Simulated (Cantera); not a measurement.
What does this Cantera script print?

```python
import numpy as np
import cantera as ct

gas_names = """
    C CF CF2 CF3 CF4 CH CHF3 CH2 CH2F2 CH3 CH3F CH4 C2 C2F2 C2F4 C2H C2HF C2H2,acetylene C2H2,vinylidene
    C2H3,vinyl C2H4 C2H5 C2H6 C3 C3H3,propargyl C3H4,allene C3H4,propyne C3H4,cyclo- C3H5,allyl
    C3H6,propylene C3H6,cyclo- C3H7,n-propyl C3H7,i-propyl C3H8 C4 C4H2 C4H4,1,3-cyclo- C4H6,butadiene
    C4H6,2-butyne C4H6,cyclo- C4H8,1-butene C4H8,cis2-buten C4H8,tr2-butene C4H8,isobutene C4H8,cyclo-
    C4H9,n-butyl C4H9,i-butyl C4H9,s-butyl C4H9,t-butyl C4H10,isobutane C4H10,n-butane C5 C5H6,1,3cyclo-
    C5H8,cyclo- C5H10,1-pentene C5H10,cyclo- C5H11,pentyl C5H11,t-pentyl C5H12,n-pentane C5H12,i-pentane
    CH3C(CH3)2CH3 C6H2 C6H5,phenyl C6H6 C6H10,cyclo- C6H12,1-hexene C6H12,cyclo- C6H13,n-hexyl
    C7H7,benzyl C7H8 C7H14,1-heptene C7H15,n-heptyl C7H16,n-heptane C8H8,styrene C8H10,ethylbenz
    C8H16,1-octene C8H17,n-octyl C8H18,isooctane C8H18,n-octane C9H19,n-nonyl C10H8,naphthale
    C10H21,n-decyl C12H9,o-bipheny C12H10,bipheny F F2 H HF H2 H2F2 H3F3 H4F4 H5F5 H6F6 H7F7
""".split()
cond_names = """
    C(gr) C6H6(L) C7H8(L) C8H18(L),n-octa
""".split()


def load(file, names, dense=False):
    # The tables refer to 1 bar. Condensed volumes are neglected.
    table = {s.name: s for s in ct.Species.list_from_file(file)}
    out = []
    for n in names:
        d = dict(table[n].input_data)
        d["thermo"] = dict(d["thermo"], **{"reference-pressure": 1e5})
        if dense:
            d["equation-of-state"] = {"model": "constant-volume", "density": "1e6 g/cm^3"}
        out.append(ct.Species.from_dict(d))
    return out


gas = ct.Solution(thermo="ideal-gas", species=load("nasa_gas.yaml", gas_names))
cond = {s.name: ct.Solution(thermo="fixed-stoichiometry", species=[s], name=s.name)
        for s in load("nasa_condensed.yaml", cond_names, dense=True)}
atoms = {
    'CH3F': {'C': 1, 'H': 3, 'F': 1},
    'H2': {'H': 2},
}
top_T = {'C(gr)': 4500}  # K; cautious upper limits of use, not melting points


def equilibrate(T, P, feed):
    n = {}
    for name, mol in feed.items():
        for a, k in atoms[name].items():
            n[a] = n.get(a, 0.0) + k * mol
    gas.TPX = T, P, n
    mass = sum(n.values()) * gas.mean_molecular_weight
    gas.equilibrate("TP")
    valid = [c for c in cond.values() if c.min_temp <= T <= top_T.get(c.name, c.max_temp)]
    mix = ct.Mixture([(gas, mass / gas.mean_molecular_weight)] + [(c, 0.0) for c in valid])
    mix.T, mix.P = T, P
    mix.equilibrate("TP", solver="vcs", rtol=1e-11, max_steps=5000)
    return mix


results = []
feed = {'CH3F': 1, 'H2': 1.5}  # mol
P = 6.2  # Pa
for T in [1375, 1525, 1675, 1825, 1975, 2125, 2275, 2425, 2575, 2725, 2875, 3025]:
    mix = equilibrate(T, P, feed)
    results.append((T, P, feed, dict(zip(mix.species_names, mix.species_moles))))
    x = sorted(zip(gas.X, gas.species_names), reverse=True)
    print(f"T = {T:g} K  P = {P:g} Pa  gas = {mix.phase_moles(0):.4g} mol")
    print("   x: " + "  ".join(f"{s} {v:.3e}" for v, s in x if v > 1e-05))
    print("   condensed (mol): " + ("  ".join(f"{mix.phase(i).name} {mix.phase_moles(i):.4g}"
          for i in range(1, mix.n_phases) if mix.phase_moles(i) > 1e-12) or "none"))
```

Output:

```
T = 1375 K  P = 6.2 Pa  gas = 3.501 mol
   x: H2 7.140e-01  HF 2.857e-01  H 3.677e-04
   condensed (mol): C(gr) 1
T = 1525 K  P = 6.2 Pa  gas = 3.504 mol
   x: H2 7.121e-01  HF 2.854e-01  H 2.535e-03
   condensed (mol): C(gr) 0.9999
T = 1675 K  P = 6.2 Pa  gas = 3.522 mol
   x: H2 7.036e-01  HF 2.839e-01  H 1.237e-02  C2H2,acetylene 4.086e-05
   condensed (mol): C(gr) 0.9997
T = 1825 K  P = 6.2 Pa  gas = 3.582 mol
   x: H2 6.748e-01  HF 2.791e-01  H 4.594e-02  C2H2,acetylene 1.449e-04
   condensed (mol): C(gr) 0.999
T = 1975 K  P = 6.2 Pa  gas = 3.752 mol
   x: H2 5.987e-01  HF 2.665e-01  H 1.345e-01  C2H2,acetylene 3.888e-04  F 2.220e-05
   condensed (mol): C(gr) 0.9971
T = 2125 K  P = 6.2 Pa  gas = 4.14 mol
   x: H2 4.487e-01  H 3.089e-01  HF 2.414e-01  C2H2,acetylene 7.519e-04  F 1.102e-04  C2H 1.444e-05
   condensed (mol): C(gr) 0.9935
T = 2275 K  P = 6.2 Pa  gas = 4.797 mol
   x: H 5.397e-01  H2 2.505e-01  HF 2.080e-01  C2H2,acetylene 9.543e-04  F 4.919e-04  C3 1.690e-04  C 8.945e-05  C2H 8.709e-05  C2 1.495e-05
   condensed (mol): C(gr) 0.9869
T = 2425 K  P = 6.2 Pa  gas = 5.486 mol
   x: H 7.143e-01  HF 1.800e-01  H2 9.875e-02  C3 2.404e-03  F 2.225e-03  C 9.271e-04  C2H2,acetylene 7.711e-04  C2H 3.398e-04  C2 2.185e-04  CF 5.723e-05
   condensed (mol): C(gr) 0.9402
T = 2575 K  P = 6.2 Pa  gas = 6.084 mol
   x: H 7.690e-01  HF 1.542e-01  H2 3.057e-02  C3 2.486e-02  F 9.797e-03  C 7.302e-03  C2 2.324e-03  C2H 9.471e-04  C2H2,acetylene 4.493e-04  CF 4.001e-04  C5 1.016e-04  C4 2.069e-05  CH 1.023e-05
   condensed (mol): C(gr) 0.4503
T = 2725 K  P = 6.2 Pa  gas = 6.624 mol
   x: H 7.700e-01  HF 1.160e-01  C3 3.642e-02  F 3.383e-02  C 2.605e-02  H2 9.443e-03  C2 6.153e-03  CF 1.183e-03  C2H 7.147e-04  C5 8.642e-05  C2H2,acetylene 7.896e-05  C4 2.966e-05  CH 1.475e-05
   condensed (mol): none
T = 2875 K  P = 6.2 Pa  gas = 7.15 mol
   x: H 7.680e-01  F 7.390e-02  HF 6.431e-02  C 6.000e-02  C3 2.049e-02  C2 7.992e-03  H2 3.267e-03  CF 1.655e-03  C2H 3.007e-04  C5 1.630e-05  CH 1.504e-05  C4 1.213e-05
   condensed (mol): none
T = 3025 K  P = 6.2 Pa  gas = 7.646 mol
   x: H 7.563e-01  F 1.037e-01  C 9.952e-02  HF 2.587e-02  C2 6.187e-03  C3 5.828e-03  H2 1.222e-03  CF 1.215e-03  C2H 8.326e-05  CH 1.181e-05
   condensed (mol): none
```

Equilibrium computed with Cantera from the NASA thermochemical tables; the gas is ideal and each condensed phase is pure.
